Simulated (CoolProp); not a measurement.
The fluid at 293.15 K and 0.251 MPa is throttled through a valve to 0.0783 MPa with no heat exchange. The same conditions are run with several fluids, on thermodynamics alone (safety and materials aside).

Computed with CoolProp (reference Helmholtz-energy equation of state of each fluid (R410A: Lemmon 2003; R1234yf: Lemmon 2022; nitrous oxide: Lemmon 2006; C3F8 (R218): Lemmon 2006; dimethyl ether: Wu 2011)). Blends and air are pseudo-pure fits.

```tsv
fluid	temperature change (K)	final density (kg/m³)
R410A	-3.8	2.39
R1234yf	-3.5	3.78
nitrous oxide	-2.0	1.43
C3F8 (R218)	-2.4	6.20
dimethyl ether	-4.6	1.53
```
